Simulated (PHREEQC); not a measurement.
PHREEQC input (ion-association model, phreeqc.dat):

```
SOLUTION 1
  temp 40
  units mol/kgw
  pH 7 charge
  S(6) 0.00182
  Fe(2) 0.0011
  Cl 0.75
  Al 0.25
  Na 0.00144
  C(4) 1 CO2(g) -3.4
END
```

Output (species under 1e-12 mol/kgw left out):

```
Initial solution 1.

-----------------------------Solution composition------------------------------

	Elements           Molality       Moles

	Al                2.500e-01   2.500e-01
	C(4)              6.700e-06   6.700e-06  Equilibrium with CO2(g)
	Cl                7.500e-01   7.500e-01
	Fe(2)             1.100e-03   1.100e-03
	Na                1.440e-03   1.440e-03
	S(6)              1.820e-03   1.820e-03

----------------------------Description of solution----------------------------

                                       pH  =   2.890      Charge balance
                                       pe  =   4.000
    Specific Conductance (µS/cm,  40°C)  = 56573
                        Density (g/cm³)  =   1.02097
                               Volume (L)  =   1.01241
                        Activity of water  =   0.983
                 Ionic strength (mol/kgw)  =   1.493e+00
                       Mass of water (kg)  =   1.000e+00
                 Total alkalinity (eq/kg)  =  -9.679e-15
                       Total CO2 (mol/kg)  =   6.700e-06
                       Temperature (°C)  =  40.00
                  Electrical balance (eq)  =  -1.620e-14
 Percent error, 100*(Cat-|An|)/(Cat+|An|)  =  -0.00
                               Iterations  =  19
                                  Total H  = 1.110160e+02
                                  Total O  = 5.551528e+01

----------------------------Distribution of species----------------------------

                                               Log       Log       Log    mole V
   Species          Molality    Activity  Molality  Activity     Gamma  cm³/mol

   H+              1.770e-03   1.288e-03    -2.752    -2.890    -0.138      0.00
   OH-             4.114e-11   2.234e-11   -10.386   -10.651    -0.265     -0.87
   H2O             5.551e+01   9.829e-01     1.744    -0.007     0.000     18.16
Al            2.500e-01
   Al+3            2.466e-01   1.411e-02    -0.608    -1.850    -1.242    -40.38
   AlOH+2          1.757e-03   2.755e-04    -2.755    -3.560    -0.805    -26.81
   AlSO4+          1.665e-03   9.869e-04    -2.779    -3.006    -0.227     (0)
   Al(OH)2+        8.666e-06   5.453e-06    -5.062    -5.263    -0.201     (0)
   Al(SO4)2-       1.034e-06   6.128e-07    -5.986    -6.213    -0.227     (0)
   AlHSO4+2        2.167e-07   1.324e-07    -6.664    -6.878    -0.214     (0)
   Al(OH)3         1.176e-09   1.658e-09    -8.930    -8.780     0.149     (0)
   Al(OH)4-        5.239e-12   3.105e-12   -11.281   -11.508    -0.227     (0)
C(4)          6.700e-06
   CO2             6.694e-06   9.439e-06    -5.174    -5.025     0.149     35.16
   HCO3-           5.771e-09   3.631e-09    -8.239    -8.440    -0.201     29.71
   FeHCO3+         7.196e-11   6.362e-11   -10.143   -10.196    -0.054     (0)
   (CO2)2          1.827e-12   2.576e-12   -11.738   -11.589     0.149     70.32
   NaHCO3          1.461e-12   2.061e-12   -11.835   -11.686     0.149      1.80
Cl            7.500e-01
   Cl-             7.499e-01   4.374e-01    -0.125    -0.359    -0.234     19.44
   FeCl+           1.196e-04   1.058e-04    -3.922    -3.976    -0.054     (0)
Fe(2)         1.100e-03
   Fe+2            9.798e-04   1.752e-04    -3.009    -3.756    -0.748    -19.35
   FeCl+           1.196e-04   1.058e-04    -3.922    -3.976    -0.054     (0)
   FeSO4           5.271e-07   7.433e-07    -6.278    -6.129     0.149      6.05
   FeHSO4+         7.749e-09   6.851e-09    -8.111    -8.164    -0.054     (0)
   FeOH+           2.002e-10   1.229e-10    -9.699    -9.910    -0.212     (0)
   FeHCO3+         7.196e-11   6.362e-11   -10.143   -10.196    -0.054     (0)
Na            1.440e-03
   Na+             1.440e-03   1.094e-03    -2.842    -2.961    -0.119      0.41
   NaSO4-          1.753e-07   1.103e-07    -6.756    -6.957    -0.201     25.12
   NaHCO3          1.461e-12   2.061e-12   -11.835   -11.686     0.149      1.80
S(6)          1.820e-03
   AlSO4+          1.665e-03   9.869e-04    -2.779    -3.006    -0.227     (0)
   SO4-2           1.485e-04   1.837e-05    -3.828    -4.736    -0.907     20.94
   HSO4-           3.679e-06   3.252e-06    -5.434    -5.488    -0.054     42.11
   Al(SO4)2-       1.034e-06   6.128e-07    -5.986    -6.213    -0.227     (0)
   FeSO4           5.271e-07   7.433e-07    -6.278    -6.129     0.149      6.05
   AlHSO4+2        2.167e-07   1.324e-07    -6.664    -6.878    -0.214     (0)
   NaSO4-          1.753e-07   1.103e-07    -6.756    -6.957    -0.201     25.12
   FeHSO4+         7.749e-09   6.851e-09    -8.111    -8.164    -0.054     (0)

------------------------------Saturation indices-------------------------------

  Phase               SI** log IAP   log K(313 K,   1 atm)

  Al(OH)3(a)       -3.07      6.80    9.87  Al(OH)3
  CO2(g)           -3.40     -5.03   -1.63  CO2	 Pressure   0.0 atm, phi 1.000
  Gibbsite         -0.51      6.80    7.31  Al(OH)3
  H2(g)           -13.86    -16.99   -3.13  H2
  H2O(g)           -1.15     -0.01    1.14  H2O
  Halite           -4.90     -3.32    1.58  NaCl
  Melanterite      -6.50     -8.54   -2.05  FeSO4:7H2O
  O2(g)           -50.82    -53.80   -2.98  O2
  Siderite         -8.55    -19.53  -10.98  FeCO3

**For a gas, SI = log10(fugacity). Fugacity = pressure * phi / 1 atm.
  For ideal gases, phi = 1.
```

No solid was allowed to form. Ionic strength above about 0.7 mol/kgw puts this run outside the model's range. Away from 25 °C the constants follow the database's enthalpies or fits; those with neither stay at their 25 °C values. Rows of some solids may be left out of the saturation table. The pe isn't typed and stays at its default of 4, so the indices of metals, sulfur and redox gases mean little. Solids whose constants lack an enthalpy keep their 25 °C log K in the table.
